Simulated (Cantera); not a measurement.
Feed: 1 mol SiC, 0.027 mol CO2, 2.2 mol N2, held at 2073 K and 0.920 bar.

These are equilibrium values from Cantera (NASA tables, ideal gas, pure condensed phases), not measurements of a reactor. The numbers say what is thermodynamically allowed, not how fast it happens.

```json
[
 {"species": "N2", "before": "0.976", "after": "1.000"},
 {"species": "CO", "before": "0.0180", "after": "2.36e-5"},
 {"species": "SiO", "before": "0.00596", "after": "3.05e-9"},
 {"species": "Si", "before": "4.24e-5", "after": "<1e-9"},
 {"species": "SiC(s), mol", "before": "0.986", "after": "0"},
 {"species": "C(graphite), mol", "before": "0", "after": "1.03"},
 {"species": "Si2N2O(s), mol", "before": "0", "after": "0.0540"},
 {"species": "Si3N4(s), mol", "before": "0", "after": "0.297"}
]
```
Gas species are given as mole fractions.

**Question.** Which change was made?
A. pressure from 0.920 bar to 0.180 Pa
B. CO2 from 0.027 to 0.013 mol
C. temperature from 2073 K to 1425 K
D. CO2 from 0.027 to 0.63 mol

**Answer.** C, temperature from 2073 K to 1425 K. N2 is the only nitrogen source here; it is nearly inert below about 1500 K, so the nitride shown seldom forms there in practice. Mutual solubility and eutectic melting of coexisting phases are not modelled
